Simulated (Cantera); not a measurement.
Standard-state values (1 bar) from the NASA 1993 polynomials, evaluated with Cantera. Values are per mole of reaction as written; species without (g) are pure solids or liquids, kept so even where they would boil at 1 bar.

**Question.** Between 300 and 975 K, where is each reaction favourable under standard conditions?
- 2 B₃O₃F₃(g) ⇌ 3 B₂O₂(g) + 3 F₂(g)
- 6 B + 2 O₃(g) ⇌ 3 B₂O₂(g)

**Answer.** 
- 2 B₃O₃F₃(g) ⇌ 3 B₂O₂(g) + 3 F₂(g): ΔG° is 3167 kJ at 300 K and 2724 kJ at 975 K; it stays positive (K < 1). ΔH° is 3356 kJ and ΔS° 648 J/K at 975 K.
- 6 B + 2 O₃(g) ⇌ 3 B₂O₂(g): ΔG° is -1716 kJ at 300 K and -1861 kJ at 975 K; it stays negative (K > 1). ΔH° is -1660 kJ and ΔS° 206 J/K at 975 K.
